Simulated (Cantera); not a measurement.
What does this Cantera script print?

```python
import numpy as np
import cantera as ct

gas = ct.Solution("gri30.yaml")
gas.TPX = 573, 100000, {'C2H4': 1, 'O2': 1.76, 'N2': 6.64}
inlet = ct.Reservoir(gas, clone=True)
gas.equilibrate("HP")  # start burning
reactor = ct.IdealGasConstPressureReactor(gas, energy="on", clone=False)
exhaust = ct.Reservoir(gas, clone=True)
tau = [0.12, 0.051, 0.021, 0.0086, 0.0035, 0.0014, 0.00059, 0.00024, 9.9e-05, 4.1e-05, 1.7e-05, 6.8e-06][0]
for a, b in ((inlet, reactor), (reactor, exhaust)):
    ct.MassFlowController(a, b, mdot=lambda t: reactor.mass / tau)
net = ct.ReactorNet([reactor])
show = ['C2H4', 'O2', 'N2O', 'O', 'CH2CO']

rows = []
print(f"{'tau/s':>10s}{'T/K':>9s}" + "".join(f"{s:>11s}" for s in show))
for tau in [0.12, 0.051, 0.021, 0.0086, 0.0035, 0.0014, 0.00059, 0.00024, 9.9e-05, 4.1e-05, 1.7e-05, 6.8e-06]:
    net.initial_time = 0.0
    net.advance(30 * tau)
    before = gas.X
    net.advance(40 * tau)
    drift = np.max(np.abs(gas.X - before) / (gas.X + 1e-9))
    rows.append([gas.T, *gas[show].X, drift])
    print(f"{tau:10.3e}{gas.T:9.1f}" + "".join(f"{x:11.3e}" for x in gas[show].X))
```

Output:

```
     tau/s      T/K       C2H4         O2        N2O          O      CH2CO
 1.200e-01   2246.4  1.749e-06  3.352e-05  1.124e-08  1.897e-05  6.606e-07
 5.100e-02   2240.3  3.457e-06  6.030e-05  1.757e-08  2.830e-05  1.178e-06
 2.100e-02   2232.0  6.888e-06  1.118e-04  2.784e-08  4.439e-05  2.049e-06
 8.600e-03   2221.9  1.394e-05  2.108e-04  4.409e-08  6.842e-05  3.574e-06
 3.500e-03   2210.8  2.950e-05  4.115e-04  7.039e-08  9.903e-05  6.588e-06
 1.400e-03   2198.7  6.686e-05  8.519e-04  1.102e-07  1.344e-04  1.327e-05
 5.900e-04   2183.4  1.516e-04  1.761e-03  1.461e-07  1.759e-04  2.720e-05
 2.400e-04   2155.0  3.723e-04  3.863e-03  1.420e-07  2.431e-04  5.967e-05
 9.900e-05   2094.7  9.847e-04  8.776e-03  8.600e-08  3.547e-04  1.440e-04
 4.100e-05   1917.8  4.024e-03  2.515e-02  2.361e-08  4.630e-04  6.225e-04
 1.700e-05    573.0  1.064e-01  1.872e-01  1.317e-23  2.136e-25  4.720e-18
 6.800e-06    573.0  1.064e-01  1.872e-01  8.493e-26  1.363e-27  3.044e-20
```

Cantera simulation using GRI-Mech 3.0 (53 species, 325 reactions); the numbers are that mechanism's predictions, not measurements. GRI-Mech 3.0 was tuned for natural gas; its chemistry of ethylene as a main component is partial and can be far from experiment.
